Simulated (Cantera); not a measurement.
# Reactions in the system N-O-V

Standard-state values (1 bar) from the NASA 1993 polynomials, evaluated with Cantera. Values are per mole of reaction as written; species without (g) are pure solids or liquids, kept so even where they would boil at 1 bar. VO: taken at fixed stoichiometry.

O(g) + V₂O₄ = V₂O₅

```csv
T (K),ΔH° (kJ),ΔS° (J/K),ΔG° (kJ),log10 K,condensed phases
300,-372.6,-134.0,-332.4,57.87,"V₂O₄(s), V₂O₅(s)"
2073,-440.4,-161.1,-106.3,2.68,"V₂O₄(l), V₂O₅(l)"
2223,-446.9,-164.2,-81.9,1.93,"V₂O₄(l), V₂O₅(l)"
2373,-453.4,-167.0,-57.1,1.26,"V₂O₄(l), V₂O₅(l)"
2523,-459.9,-169.7,-31.8,0.66,"V₂O₄(l), V₂O₅(l)"
2673,-466.4,-172.2,-6.2,0.12,"V₂O₄(l), V₂O₅(l)"
2823,-473.0,-174.6,19.8,-0.37,"V₂O₄(l), V₂O₅(l)"
```

5 N₂O(g) + V₂O₅ = 2 V + 10 NO(g)

```csv
T (K),ΔH° (kJ),ΔS° (J/K),ΔG° (kJ),log10 K,condensed phases
300,2055.3,934.9,1774.9,-309.03,"V₂O₅(s), V(s)"
2073,1901.2,785.4,273.1,-6.88,"V₂O₅(l), V(s)"
2223,1940.5,803.3,154.8,-3.64,"V₂O₅(l), V(l)"
2373,1934.8,800.8,34.5,-0.76,"V₂O₅(l), V(l)"
2523,1929.1,798.5,-85.5,1.77,"V₂O₅(l), V(l)"
2673,1923.4,796.3,-205.1,4.01,"V₂O₅(l), V(l)"
2823,1917.6,794.2,-324.3,6.00,"V₂O₅(l), V(l)"
```

4 VO = V₂O₄ + 2 V

```csv
T (K),ΔH° (kJ),ΔS° (J/K),ΔG° (kJ),log10 K,condensed phases
300,299.9,5.0,298.4,-51.95,"VO(s), V₂O₄(s), V(s)"
2073,168.1,-46.0,263.4,-6.64,"VO(l), V₂O₄(l), V(s)"
2223,221.3,-21.6,269.3,-6.33,"VO(l), V₂O₄(l), V(l)"
2373,229.5,-18.1,272.3,-5.99,"VO(l), V₂O₄(l), V(l)"
2523,237.7,-14.7,274.8,-5.69,"VO(l), V₂O₄(l), V(l)"
2673,245.9,-11.5,276.7,-5.41,"VO(l), V₂O₄(l), V(l)"
2823,254.1,-8.5,278.2,-5.15,"VO(l), V₂O₄(l), V(l)"
```
